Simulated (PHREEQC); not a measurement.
Predominance of Cd at 25 °C: total Cd 1e-05 mol/kgw, S(6) 0.00012, in an inert sodium salt; pH is set by adding NaOH or an inert acid, and the ionic strength runs from 0.10 to 0.24 mol/kgw over the map. No CO2 enters from the air. The second axis is pe, inside the stability field of water, with full redox equilibrium. Solids allowed: Cd(OH)2, Greenockite, CdMetal. Others were left out.  Each point names the form that holds most of the Cd.

Model: ion-association model, wateq4f.dat, run in PHREEQC.

Question: Which form predominates at each of these points? (1) pH 13, pe -4 (Eh -0.24 V); (2) pH 4, pe 7 (Eh 0.41 V); (3) pH 7, pe -4 (Eh -0.24 V); (4) pH 12, pe -10 (Eh -0.59 V).

Answer: (1) Cd(OH)2 (solid); (2) Cd+2; (3) Greenockite (solid); (4) Greenockite (solid).

Phases and species missing from the database can't appear, and slow reactions may keep a real system off this map.
